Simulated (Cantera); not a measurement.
# SF₆ + H₂O + N₂ (abatement and gas-phase synthesis)

Input: 1 mol SF₆, 0.094 mol H₂O, 0.98 mol N₂, held at 500 °C and 308 Torr.

These are equilibrium values from Cantera (NASA tables, ideal gas, pure condensed phases), not measurements of a reactor. Candidate condensed phases: H₂O, H₂SO₄, S; 62 gas species. The numbers say what is thermodynamically allowed, not how fast it happens.

The x(N₂) is 0.452 and the x(SF₆) is 0.440. The x(HF) comes out as 0.0867. The x(SO₂F₂) is 0.0217 and the gas amount comes out as 2.168 mol. The log10 activity of S(l) (absent) is -23.88 and the log10 activity of H₂SO₄(l) (absent) is -31.29.
